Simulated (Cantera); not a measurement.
## Reactions in the system Hg-N-O

Source: NASA polynomial tables (part measured, part estimated), evaluated in Cantera. Values are per mole of reaction as written; species without (g) are pure solids or liquids, kept so even where they would boil at 1 bar.

4 HgO + N2(g) → 2 NO2(g) + 4 Hg(g)

```csv
T (K),ΔH° (kJ),ΔS° (J/K),ΔG° (kJ),log10 K
373,673.1,695.8,413.6,-57.92
423,670.2,688.5,379.0,-46.80
473,667.1,681.6,344.7,-38.07
523,663.9,675.1,310.8,-31.04
573,660.5,668.8,277.2,-25.27
623,656.9,662.9,243.9,-20.45
673,653.3,657.3,210.9,-16.37
723,649.5,651.9,178.2,-12.87
773,645.7,646.8,145.7,-9.85
```

2 HgO + N2(g) → 2 Hg + 2 NO(g)

```tsv
T (K)	ΔH° (kJ)	ΔS° (J/K)	ΔG° (kJ)	log10 K
373	363.7	240.2	274.1	-38.39
423	363.2	238.8	262.1	-32.37
473	362.4	237.2	250.2	-27.63
523	361.6	235.5	238.4	-23.81
573	360.6	233.7	226.7	-20.66
623	359.5	231.9	215.0	-18.03
673	358.4	230.1	203.5	-15.79
723	357.1	228.4	192.0	-13.87
773	355.9	226.7	180.7	-12.21
```
